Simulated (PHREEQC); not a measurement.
Predominance of Ca at 25 °C: total Ca 1e-05 mol/kgw, in an inert sodium salt; pH is set by adding NaOH or an inert acid, and the ionic strength runs from 0.0011 to 0.32 mol/kgw over the map. No CO2 enters from the air. The second axis is log10 of total P in mol/kgw; Ca is present as Ca, under 0.21 atm of O2. Only these solids could form: Portlandite, Hydroxyapatite.  Each point names the form that holds most of the Ca.

All values are PHREEQC results (ion-association model, wateq4f.dat), not measurements.

Problem. At log total P = -2.03, how does the predominant form change with pH (grid from 1 to 9, step 0.5)?

Solution. Ca+2 at pH 1 to 7.5; CaHPO4 (aq) at pH 8; Hydroxyapatite (solid) at pH 8.5 to 9.

Problem. At log total P = -2.45, how does the predominant form change with pH (grid from 1 to 9, step 0.5)?

Solution. Ca+2 at pH 1 to 8; Hydroxyapatite (solid) at pH 8.5 to 9.

Phases and species missing from the database can't appear, and slow reactions may keep a real system off this map. H3PO4, which wateq4f.dat lacks, is added to it with the constant of phreeqc.dat.
